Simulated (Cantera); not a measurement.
## Stirred combustor or abatement burner

A perfectly stirred reactor is fed with C2H4 : O2 : N2 = 1 : 5.56 : 27.8 (molar parts), at 1730 Torr; it is adiabatic with a 323 K inlet, and is followed from long to short residence time, starting on the burning branch (τ in s: 0.17, 0.06, 0.022, 0.0079, 0.0028, 0.001, 0.00037, 0.00013, 4.8e-05, 1.7e-05).

Model: GRI-Mech 3.0 (53 species, 325 reactions), integrated in Cantera. GRI-Mech 3.0 was tuned for natural gas; its chemistry of ethylene as a main component is partial and can be far from experiment.

| τ (s) | T (K) | x C2H4 | x O2 | x C2H6 | x CH2O | x C2H2 |
|---|---|---|---|---|---|---|
| 0.17 | 1462 | 9.91e-6 | 0.0746 | 8.50e-11 | 6.03e-7 | 1.73e-6 |
| 0.060 | 1459 | 1.82e-5 | 0.0748 | 3.31e-10 | 1.25e-6 | 2.31e-6 |
| 0.022 | 1453 | 3.25e-5 | 0.0751 | 1.14e-9 | 2.58e-6 | 2.94e-6 |
| 0.0079 | 1441 | 5.90e-5 | 0.0757 | 4.05e-9 | 5.51e-6 | 3.73e-6 |
| 0.0028 | 1414 | 0.000116 | 0.0772 | 1.76e-8 | 1.26e-5 | 4.99e-6 |
| 0.0010 | 1327 | 0.000408 | 0.0828 | 3.41e-7 | 4.65e-5 | 1.04e-5 |
| 0.00037 | 323 | 0.0291 | 0.162 | <1e-12 | <1e-12 | <1e-12 |
| 0.00013 | 323 | 0.0291 | 0.162 | <1e-12 | <1e-12 | <1e-12 |
| 4.8e-5 | 323 | 0.0291 | 0.162 | <1e-12 | <1e-12 | <1e-12 |
| 1.7e-5 | 323 | 0.0291 | 0.162 | <1e-12 | <1e-12 | <1e-12 |
x: mole fraction; the columns are a selection and need not sum to one.
